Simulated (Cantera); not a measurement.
Feed: 1 mol acetone, 42 mol H2, at 1148.15 K and 0.200 bar.

Method: chemical equilibrium by Gibbs-energy minimisation in Cantera with the NASA 1993 tables (ideal gas, pure condensed phases). Candidate condensed phases: C, C6H6, C7H8, C8H18, H2O; 110 gas species. The feed counts by its element totals alone. Kinetics and transport are ignored.

Base state: H2 0.974, CO 0.0216, CH4 0.00451, H2O 0.000202 (mole fractions); condensed: C(graphite).

**Question.** What changes in the equilibrium state with this change: temperature from 1148.15 K to 1698 K?

**Answer.** 
```tsv
species	before	after
H2	0.974	0.978
CO	0.0216	0.0217
H	1.59e-7	0.000320
CH4	0.00451	0.000211
C2H2 (acetylene)	3.63e-8	7.04e-5
H2O	0.000202	2.07e-6
C(graphite), mol	1.80	1.98
```

**Question.** What changes in the equilibrium state with this change: acetone replaced by C2H6?

**Answer.** 
```csv
species,before,after
H2,0.974,0.995
CH4,0.00451,0.00471
CO,0.0216,0
H2O,0.000202,0
"C(graphite), mol",1.80,1.79
```
